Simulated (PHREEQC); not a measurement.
0.051 g of hydrous ferric oxide (600 m²/g; 0.2 weak and 0.005 strong sites per Fe, Dzombak-Morel constants, diffuse double layer) in 1 kg of water with 0.01 mol/kgw of an inert sodium salt, at 25 °C; the pH is set by adding NaOH or the inert anion's acid. Oxygen alone is held at its pressure in air (log pO2 = -0.68). CO2 from the air is kept out. Precipitation was switched off in this run.

Base run: PHREEQC, ion-association model, wateq4f.dat. Each further column changes one thing. The table gives surface charge σ (C/m²).

```csv
pH,base,background salt from 0.01 to 0.001 mol/kgw,oxide from 0.051 to 0.26 g/kgw,0.00035 mol/kgw MgCl2 added
3,0.324,…,0.325,0.327
4,0.216,0.117,0.217,0.221
5,0.113,0.050,0.113,0.117
5.5,0.077,…,0.077,0.079
6.5,0.030,0.011,0.030,0.032
7.5,0.008,…,0.008,0.010
8.5,-0.005,-0.002,-0.005,…
9,-0.013,-0.004,-0.013,0.004
10,-0.040,-0.015,-0.040,0.004
11,-0.099,…,-0.099,0.004
```

Problem. Some entries are withheld; supply them.

Solution. 
- 3, background salt from 0.01 to 0.001 mol/kgw: 0.253
- 5.5, background salt from 0.01 to 0.001 mol/kgw: 0.031
- 7.5, background salt from 0.01 to 0.001 mol/kgw: 0.003
- 8.5, 0.00035 mol/kgw MgCl2 added: 0.005
- 11, background salt from 0.01 to 0.001 mol/kgw: -0.054

The oxide is taken as insoluble; below pH 4 it would dissolve. In at least one series the solution becomes supersaturated in solids that the run did not let form, among them Brucite.
